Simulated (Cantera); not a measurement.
**Counterflow diffusion flame**

A counterflow diffusion flame at 1.48 atm, nozzles 20 mm apart: fuel side C₂H₄ = 1 (molar parts) at 525 K, oxidiser side O₂ : N₂ = 0.27 : 0.73 (molar parts) at 600 K, fuel mass flux 1.3 times the oxidiser's; mixture-averaged transport, no radiation.

Computed with Cantera and GRI-Mech 3.0 (53 species, 325 reactions). GRI-Mech 3.0 was tuned for natural gas; its chemistry of ethylene as a main component is partial and can be far from experiment. GRI-Mech 3.0 has no aromatics or soot, which form on the fuel side of real flames. The maximum strain rate includes the flame's own expansion and is several times the mean.

```json
[
 {"oxidiser flux (kg/m²/s)": "0.38", "max strain (1/s)": "283", "mean strain (1/s)": "47.3", "T max (K)": "2566", "peak x OH": "0.0165", "peak x H": "0.00734", "peak x NO": "0.00145", "peak x CO": "0.166", "peak x C₂H₂": "0.111"},
 {"oxidiser flux (kg/m²/s)": "0.49", "max strain (1/s)": "358", "mean strain (1/s)": "61.0", "T max (K)": "2547", "peak x OH": "0.0164", "peak x H": "0.00749", "peak x NO": "0.00124", "peak x CO": "0.162", "peak x C₂H₂": "0.111"},
 {"oxidiser flux (kg/m²/s)": "0.65", "max strain (1/s)": "467", "mean strain (1/s)": "81.0", "T max (K)": "2527", "peak x OH": "0.0165", "peak x H": "0.00773", "peak x NO": "0.00109", "peak x CO": "0.158", "peak x C₂H₂": "0.112"},
 {"oxidiser flux (kg/m²/s)": "0.86", "max strain (1/s)": "608", "mean strain (1/s)": "107", "T max (K)": "2511", "peak x OH": "0.0165", "peak x H": "0.00800", "peak x NO": "0.000978", "peak x CO": "0.155", "peak x C₂H₂": "0.111"},
 {"oxidiser flux (kg/m²/s)": "1.1", "max strain (1/s)": "769", "mean strain (1/s)": "137", "T max (K)": "2501", "peak x OH": "0.0166", "peak x H": "0.00830", "peak x NO": "0.000908", "peak x CO": "0.152", "peak x C₂H₂": "0.111"},
 {"oxidiser flux (kg/m²/s)": "1.5", "max strain (1/s)": "1030", "mean strain (1/s)": "187", "T max (K)": "2486", "peak x OH": "0.0165", "peak x H": "0.00865", "peak x NO": "0.000828", "peak x CO": "0.149", "peak x C₂H₂": "0.111"},
 {"oxidiser flux (kg/m²/s)": "2", "max strain (1/s)": "1350", "mean strain (1/s)": "249", "T max (K)": "2471", "peak x OH": "0.0164", "peak x H": "0.00898", "peak x NO": "0.000762", "peak x CO": "0.146", "peak x C₂H₂": "0.111"},
 {"oxidiser flux (kg/m²/s)": "2.6", "max strain (1/s)": "1730", "mean strain (1/s)": "324", "T max (K)": "2458", "peak x OH": "0.0163", "peak x H": "0.00929", "peak x NO": "0.000708", "peak x CO": "0.143", "peak x C₂H₂": "0.110"}
]
```
x: mole fraction; the columns are a selection and need not sum to one.
